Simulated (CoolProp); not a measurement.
A single-stage vapour-compression cycle with the fluid: evaporating at 197.15 K (dew point), condensing at 225.15 K (bubble point), superheat 0 K, subcooling 2 K, compressor efficiency 0.7, no pressure losses. The same conditions are run with several fluids, on thermodynamics alone (safety and materials aside).

Computed with CoolProp (reference Helmholtz-energy equation of state of each fluid (R143a: Lemmon and Jacobsen 2000; CHF3 (R23): Penoncello 2003; ethylene: Smukala 2000; R115: Lemmon 2016; hydrogen chloride: Thol 2018; CH2F2 (R32): Tillner-Roth 1997)).

```
fluid              cooling COP  pressure ratio  discharge temperature (K)  refrigerating effect (kJ/kg)  volumetric capacity (kJ/m³)
-----------------  -----------  --------------  -------------------------  ----------------------------  ---------------------------
R143a                     4.49            4.76                      259.3                           212                          [?]
CHF3 (R23)                4.33            3.66                      271.6                           [?]                         1280
ethylene                  4.22            2.80                      268.5                           [?]                          [?]
R115                      4.47            4.95                      241.0                           115                          [?]
hydrogen chloride         4.25            3.46                      311.9                           390                          [?]
CH2F2 (R32)               4.32            4.96                      307.6                           [?]                          [?]
```

Question: Some entries are withheld; supply them.

Answer: 
- R143a, volumetric capacity (kJ/m³): 227
- CHF3 (R23), refrigerating effect (kJ/kg): 201
- ethylene, refrigerating effect (kJ/kg): 370
- ethylene, volumetric capacity (kJ/m³): 2800
- R115, volumetric capacity (kJ/m³): 148
- hydrogen chloride, volumetric capacity (kJ/m³): 1490
- CH2F2 (R32), refrigerating effect (kJ/kg): 366
- CH2F2 (R32), volumetric capacity (kJ/m³): 289
